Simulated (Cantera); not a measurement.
Standard-state values (1 bar) from the NASA 1993 polynomials, evaluated with Cantera. Values are per mole of reaction as written; species without (g) are pure solids or liquids, kept so even where they would boil at 1 bar. NbO: taken at fixed stoichiometry.

2 OH(g) + 2 Nb → 2 NbO + H₂(g)

| T (K) | ΔH° (kJ) | ΔS° (J/K) | ΔG° (kJ) | log10 K |
|---|---|---|---|---|
| 1223 | -906.2 | -201.8 | -659.4 | 28.16 |
| 1273 | -905.3 | -201.1 | -649.3 | 26.64 |
| 1323 | -904.4 | -200.4 | -639.2 | 25.24 |
| 1373 | -903.5 | -199.8 | -629.2 | 23.94 |
| 1423 | -902.6 | -199.1 | -619.3 | 22.73 |
| 1473 | -901.7 | -198.5 | -609.3 | 21.61 |
| 1523 | -900.8 | -197.9 | -599.4 | 20.56 |
| 1573 | -899.9 | -197.3 | -589.5 | 19.58 |
| 1623 | ? | ? | ? | ? |
| 1673 | ? | ? | ? | ? |

Q: What belongs in the gaps?

A: 
- 1623, ΔH° (kJ): -899.0
- 1623, ΔS° (J/K): -196.7
- 1623, ΔG° (kJ): -579.7
- 1623, log10 K: 18.66
- 1673, ΔH° (kJ): -898.0
- 1673, ΔS° (J/K): -196.1
- 1673, ΔG° (kJ): -569.9
- 1673, log10 K: 17.79
